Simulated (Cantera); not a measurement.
Source: NASA polynomial tables (part measured, part estimated), evaluated in Cantera. Values are per mole of reaction as written; species without (g) are pure solids or liquids, kept so even where they would boil at 1 bar.

TiCl2 + 2 NH4Cl = TiCl4 + 2 N(g) + 4 H2(g)

| T (K) | ΔH° (kJ) | ΔS° (J/K) | ΔG° (kJ) | log10 K |
|---|---|---|---|---|
| 423 | ___ | ___ | ___ | ___ |
| 448 | ___ | ___ | ___ | ___ |
| 473 | 1283.9 | 803.9 | 903.7 | -99.80 |
| 498 | ___ | ___ | ___ | ___ |
| 523 | ___ | ___ | ___ | ___ |
| 548 | 1287.4 | 810.7 | 843.1 | -80.37 |

Some entries are withheld; supply them.


- 423, ΔH° (kJ): 1290.6
- 423, ΔS° (J/K): 818.3
- 423, ΔG° (kJ): 944.4
- 423, log10 K: -116.62
- 448, ΔH° (kJ): 1290.9
- 448, ΔS° (J/K): 819.1
- 448, ΔG° (kJ): 923.9
- 448, log10 K: -107.73
- 498, ΔH° (kJ): 1285.2
- 498, ΔS° (J/K): 806.5
- 498, ΔG° (kJ): 883.6
- 498, log10 K: -92.68
- 523, ΔH° (kJ): 1286.4
- 523, ΔS° (J/K): 808.8
- 523, ΔG° (kJ): 863.4
- 523, log10 K: -86.23
